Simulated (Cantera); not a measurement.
A perfectly stirred reactor is fed with 1.59 % C2H6, 8.21 % O2, 90.2 % N2, equivalence ratio 0.68, at 0.720 atm; it is adiabatic with a 575 K inlet, and is followed from long to short residence time, starting on the burning branch (τ in s: 0.2, 0.09, 0.04, 0.018, 0.008, 0.0036, 0.0016, 0.00071, 0.00032, 0.00014, 6.3e-05).

Model: GRI-Mech 3.0 (53 species, 325 reactions), integrated in Cantera.

x: mole fraction; the columns are a selection and need not sum to one.

```json
[
 {"τ (s)": "0.20", "T (K)": "1247", "x C2H6": "7.32e-6", "x O2": "0.0264", "x CH2CO": "6.04e-6", "x CH2O": "1.83e-6", "x NO": "3.15e-7", "x C2H4": "1.31e-5", "x H2O": "0.0472"},
 {"τ (s)": "0.090", "T (K)": "1241", "x C2H6": "1.28e-5", "x O2": "0.0267", "x CH2CO": "8.42e-6", "x CH2O": "3.66e-6", "x NO": "2.65e-7", "x C2H4": "1.76e-5", "x H2O": "0.0471"},
 {"τ (s)": "0.040", "T (K)": "1231", "x C2H6": "?", "x O2": "0.0273", "x CH2CO": "?", "x CH2O": "?", "x NO": "?", "x C2H4": "?", "x H2O": "0.0469"},
 {"τ (s)": "0.018", "T (K)": "1203", "x C2H6": "6.31e-5", "x O2": "0.0291", "x CH2CO": "2.22e-5", "x CH2O": "2.09e-5", "x NO": "1.43e-7", "x C2H4": "4.94e-5", "x H2O": "0.0462"},
 {"τ (s)": "0.0080", "T (K)": "575", "x C2H6": "0.0159", "x O2": "0.0821", "x CH2CO": "<1e-12", "x CH2O": "<1e-12", "x NO": "<1e-12", "x C2H4": "<1e-12", "x H2O": "<1e-12"},
 {"τ (s)": "0.0036", "T (K)": "575", "x C2H6": "0.0159", "x O2": "0.0821", "x CH2CO": "<1e-12", "x CH2O": "<1e-12", "x NO": "<1e-12", "x C2H4": "<1e-12", "x H2O": "<1e-12"},
 {"τ (s)": "0.0016", "T (K)": "575", "x C2H6": "0.0159", "x O2": "0.0821", "x CH2CO": "<1e-12", "x CH2O": "<1e-12", "x NO": "<1e-12", "x C2H4": "<1e-12", "x H2O": "<1e-12"},
 {"τ (s)": "0.00071", "T (K)": "575", "x C2H6": "0.0159", "x O2": "0.0821", "x CH2CO": "<1e-12", "x CH2O": "<1e-12", "x NO": "<1e-12", "x C2H4": "<1e-12", "x H2O": "<1e-12"},
 {"τ (s)": "0.00032", "T (K)": "575", "x C2H6": "0.0159", "x O2": "0.0821", "x CH2CO": "<1e-12", "x CH2O": "<1e-12", "x NO": "<1e-12", "x C2H4": "<1e-12", "x H2O": "<1e-12"},
 {"τ (s)": "0.00014", "T (K)": "575", "x C2H6": "0.0159", "x O2": "0.0821", "x CH2CO": "<1e-12", "x CH2O": "<1e-12", "x NO": "<1e-12", "x C2H4": "<1e-12", "x H2O": "<1e-12"},
 {"τ (s)": "6.3e-5", "T (K)": "575", "x C2H6": "0.0159", "x O2": "0.0821", "x CH2CO": "<1e-12", "x CH2O": "<1e-12", "x NO": "<1e-12", "x C2H4": "<1e-12", "x H2O": "<1e-12"}
]
```

Question: Complete the blanks.

Answer: 
- 0.040, x C2H6: 2.42e-5
- 0.040, x CH2CO: 1.19e-5
- 0.040, x CH2O: 7.71e-6
- 0.040, x NO: 2.35e-7
- 0.040, x C2H4: 2.44e-5
